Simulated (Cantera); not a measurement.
A freely propagating, adiabatic, planar premixed flame of C2H4 : O2 : N2 = 1 : 3.49 : 13.1 (molar parts), equivalence ratio 0.86, unburnt at 650 K and 0.460 bar; mixture-averaged transport, grid criteria slope 0.08 and curve 0.16, no radiation.

Cantera simulation using GRI-Mech 3.0 (53 species, 325 reactions); the numbers are that mechanism's predictions, not measurements. GRI-Mech 3.0 was tuned for natural gas; its chemistry of ethylene as a main component is partial and can be far from experiment. Burning velocities carry a grid error of a few per cent, more on coarse grids.

Q: How do the results move with these cheaper or finer settings: unity-Lewis-number transport; multicomponent transport; multicomponent+Soret transport; grid criteria slope 0.5, curve 1; grid criteria slope 0.25, curve 0.5; grid criteria slope 0.03, curve 0.06?

A: 
```
setting                               laminar burning velocity  thermal thickness  peak x(CH3)  peak x(CO)  grid points
------------------------------------  ------------------------  -----------------  -----------  ----------  -----------
as above                                              302 cm/s           0.519 mm     0.000983      0.0762          183
unity-Lewis-number transport                          214 cm/s           0.544 mm     0.000720      0.0689          166
multicomponent transport                              302 cm/s           0.524 mm     0.000985      0.0763          183
multicomponent+Soret transport                        298 cm/s           0.519 mm     0.000967      0.0761          183
grid criteria slope 0.5, curve 1                      329 cm/s           0.629 mm     0.000916      0.0758           50
grid criteria slope 0.25, curve 0.5                   311 cm/s           0.553 mm     0.000963      0.0759           72
grid criteria slope 0.03, curve 0.06                  299 cm/s           0.511 mm     0.000984      0.0762          370
```
The base run took around 21 core-seconds (rough).
Unity Lewis numbers drop preferential diffusion, which matters most where H2 and H carry the flame; Soret adds thermal diffusion.
